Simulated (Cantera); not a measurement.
Charge: 1 mol Si, 10 mol NH3, 1.5 mol CO, at 1552 °C and 730 Pa.

Equilibrium computed with Cantera from the NASA thermochemical tables; the gas is ideal and each condensed phase is pure. Candidate condensed phases: C, C6H6, C7H8, C8H18, H2O, Si, SiC, SiO2, Si2N2O, Si3N4; 151 gas species. Rates play no part.

Base state: H2 0.694, N2 0.232, CO 0.0463, SiO 0.0233, H 0.00429, HCN 0.000303, Si 0.000154, HNC 1.21e-5 (mole fractions); condensed: SiC(s).

Q: What changes in the equilibrium state with this change: temperature from 1552 °C to 1175 °C?

A: 
```tsv
species	before	after
H2	0.694	0.731
N2	0.232	0.219
CO	0.0463	0.0487
SiO	0.0233	6.50e-5
Si	0.000154	2.02e-9
SiH	1.17e-5	<1e-9
SiC(s), mol	0.495	0
C(graphite), mol	0	0.494
Si2N2O(s), mol	0	0.499
```
